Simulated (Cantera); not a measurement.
# Reactions in the system H-Mg-O

Source: NASA polynomial tables (part measured, part estimated), evaluated in Cantera. Values are per mole of reaction as written; species without (g) are pure solids or liquids, kept so even where they would boil at 1 bar.

2 Mg(g) + H2O2(g) = H2(g) + 2 MgO

| T (K) | ΔH° (kJ) | ΔS° (J/K) | ΔG° (kJ) | log10 K |
|---|---|---|---|---|
| 350 | -1359.3 | -343.8 | -1238.9 | 184.90 |
| 400 | -1358.0 | -340.5 | -1221.8 | 159.55 |
| 450 | -1356.7 | -337.3 | -1204.9 | 139.86 |
| 500 | -1355.2 | -334.3 | -1188.1 | 124.12 |
| 550 | -1353.8 | -331.5 | -1171.5 | 111.25 |
| 600 | -1352.3 | -329.0 | -1154.9 | 100.55 |
| 650 | -1350.9 | -326.7 | -1138.5 | 91.49 |

2 H(g) + Mg(OH)2 = Mg + 2 H2O(g)

```csv
T (K),ΔH° (kJ),ΔS° (J/K),ΔG° (kJ),log10 K
350,3.5,112.7,-36.0,5.37
400,1.7,107.8,-41.5,5.42
450,-0.3,103.1,-46.7,5.43
500,-2.5,98.6,-51.8,5.41
550,-4.7,94.4,-56.6,5.38
600,-6.9,90.5,-61.2,5.33
650,-9.2,86.9,-65.7,5.28
```
